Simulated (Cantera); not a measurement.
Standard-state values (1 bar) from the NASA 1993 polynomials, evaluated with Cantera. Values are per mole of reaction as written; species without (g) are pure solids or liquids, kept so even where they would boil at 1 bar.

TiCl2 + 2 H(g) ⇌ Ti + 2 HCl(g)

| T (K) | ΔH° (kJ) | ΔS° (J/K) | ΔG° (kJ) | log10 K |
|---|---|---|---|---|
| 498 | ___ | ___ | ___ | ___ |
| 598 | -114.3 | 66.6 | -154.1 | 13.46 |
| 698 | -117.6 | 61.5 | -160.5 | 12.01 |
| 798 | -120.9 | 57.1 | -166.5 | 10.90 |
| 898 | ___ | ___ | ___ | ___ |
| 998 | -127.3 | 50.0 | -177.1 | 9.27 |
| 1098 | ___ | ___ | ___ | ___ |

**Question.** Some entries are withheld; supply them.

**Answer.** 
- 498, ΔH° (kJ): -111.1
- 498, ΔS° (J/K): 72.4
- 498, ΔG° (kJ): -147.2
- 498, log10 K: 15.44
- 898, ΔH° (kJ): -124.1
- 898, ΔS° (J/K): 53.3
- 898, ΔG° (kJ): -172.0
- 898, log10 K: 10.00
- 1098, ΔH° (kJ): -130.2
- 1098, ΔS° (J/K): 47.2
- 1098, ΔG° (kJ): -182.0
- 1098, log10 K: 8.66
